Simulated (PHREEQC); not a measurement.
0.019 g of hydrous ferric oxide (600 m²/g; 0.2 weak and 0.005 strong sites per Fe, Dzombak-Morel constants, diffuse double layer) in 1 kg of water with 0.001 mol/kgw of an inert sodium salt and 0.00054 mmol/kgw NaF and 0.017 mmol/kgw CuCl2, at 25 °C; the pH is set by adding NaOH or the inert anion's acid. Oxygen alone is held at its pressure in air (log pO2 = -0.68). The system is closed to CO2. Precipitation was switched off in this run.

The series has 13 steps of pH, from 3 to 9.

Model: ion-association model, wateq4f.dat, run in PHREEQC.

Task: Near which pH is half of the F sorbed, and on which side is more sorbed?

Result: Near pH 5.0, with more sorbed at lower pH.

Task: Near which pH is half of the Cu sorbed, and on which side is more sorbed?

Result: Near pH 6.2, with more sorbed at higher pH.

Task: At which pH does the surface charge pass through zero?

Result: Near pH 8.9.

Along this series the solution becomes supersaturated in solids that the run did not let form, among them Tenorite. The database's constant for dissolved Cu(OH)2 is higher than later reviews accept. The oxide is taken as insoluble; below pH 4 it would dissolve.
